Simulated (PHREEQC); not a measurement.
Predominance of As at 40 °C: total As 4e-06 mol/kgw, in an inert sodium salt; pH is set by adding NaOH or an inert acid, and the ionic strength runs from 0.10 to 0.56 mol/kgw over the map. No CO2 enters from the air. The second axis is pe, inside the stability field of water, with full redox equilibrium. The run lets Arsenolite, As_native precipitate or redissolve, and no other solid.  Each point names the form that holds most of the As.

Model: ion-association model, wateq4f.dat, run in PHREEQC.

Problem. At pe = -1, how does the predominant form change with pH (grid from 2 to 13, step 1)?

Solution. As_native (solid) at pH 2; H3AsO3 (aq) at pH 3 to 7; HAsO4-2 at pH 8 to 10; AsO4-3 at pH 11 to 13.

Problem. At pe = 14, how does the predominant form change with pH (grid from 1 to 5, step 1)?

Solution. H3AsO4 (aq) at pH 1 to 2; H2AsO4- at pH 3 to 5.

Phases and species missing from the database can't appear, and slow reactions may keep a real system off this map. Constants without temperature data keep their 25 °C values here.
